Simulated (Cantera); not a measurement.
**Counterflow diffusion flame**

A counterflow diffusion flame at 100000 Pa, nozzles 20 mm apart: fuel side 100 % C2H4 at 325 K, oxidiser side 19.0 % O2, 81.0 % N2 at 725 K, fuel mass flux 1.2 times the oxidiser's; mixture-averaged transport, no radiation.

Cantera simulation using GRI-Mech 3.0 (53 species, 325 reactions); the numbers are that mechanism's predictions, not measurements. GRI-Mech 3.0 was tuned for natural gas; its chemistry of ethylene as a main component is partial and can be far from experiment. GRI-Mech 3.0 has no aromatics or soot, which form on the fuel side of real flames. The maximum strain rate includes the flame's own expansion and is several times the mean.

```csv
oxidiser flux (kg/m²/s),max strain (1/s),mean strain (1/s),T max (K),peak x OH,peak x H,peak x NO,peak x CO,peak x C2H2
0.25,239,40.6,2230,0.00880,0.00542,0.000458,0.0942,0.0863
0.31,293,50.4,2219,0.00880,0.00562,0.000442,0.0931,0.0856
0.39,362,63.4,2208,0.00879,0.00586,0.000427,0.0921,0.0851
0.48,440,78.0,2198,0.00878,0.00608,0.000413,0.0914,0.0847
0.6,542,97.5,2188,0.00876,0.00633,0.000397,0.0907,0.0843
0.75,667,122,2177,0.00872,0.00657,0.000380,0.0900,0.0839
0.93,815,151,2166,0.00866,0.00679,0.000360,0.0894,0.0833
1.2,1030,195,2151,0.00854,0.00703,0.000334,0.0887,0.0822
1.4,1190,228,2141,0.00845,0.00718,0.000317,0.0883,0.0816
1.8,1500,293,2124,0.00828,0.00739,0.000288,0.0879,0.0803
```
x: mole fraction; the columns are a selection and need not sum to one.
